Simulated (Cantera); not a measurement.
Source: NASA polynomial tables (part measured, part estimated), evaluated in Cantera. Values are per mole of reaction as written; species without (g) are pure solids or liquids, kept so even where they would boil at 1 bar.

3 Fe + 4 H2O(g) → Fe3O4 + 4 H2(g)

```
T (K)    ΔH° (kJ)   ΔS° (J/K)    ΔG° (kJ)     log10 K  condensed phases
-----  ----------  ----------  ----------  ----------  ----------------
300        -152.5      -168.1      -102.1       17.78   Fe(α), Fe3O4(s)
898    (withheld)  (withheld)  (withheld)  (withheld)   Fe(α), Fe3O4(s)
998    (withheld)  (withheld)  (withheld)  (withheld)   Fe(α), Fe3O4(s)
1098       -103.7       -81.4       -14.4        0.68   Fe(α), Fe3O4(s)
1198   (withheld)  (withheld)  (withheld)  (withheld)   Fe(γ), Fe3O4(s)
1298        -98.3       -76.9         1.5       -0.06   Fe(γ), Fe3O4(s)
1398        -94.3       -74.0         9.1       -0.34   Fe(γ), Fe3O4(s)
1498   (withheld)  (withheld)  (withheld)  (withheld)   Fe(γ), Fe3O4(s)
```

Q: Fill in the missing entries.

A: 
- 898, ΔH° (kJ): -103.0
- 898, ΔS° (J/K): -81.0
- 898, ΔG° (kJ): -30.2
- 898, log10 K: 1.76
- 998, ΔH° (kJ): -99.9
- 998, ΔS° (J/K): -77.7
- 998, ΔG° (kJ): -22.3
- 998, log10 K: 1.17
- 1198, ΔH° (kJ): -102.8
- 1198, ΔS° (J/K): -80.6
- 1198, ΔG° (kJ): -6.3
- 1198, log10 K: 0.28
- 1498, ΔH° (kJ): -90.9
- 1498, ΔS° (J/K): -71.6
- 1498, ΔG° (kJ): 16.4
- 1498, log10 K: -0.57
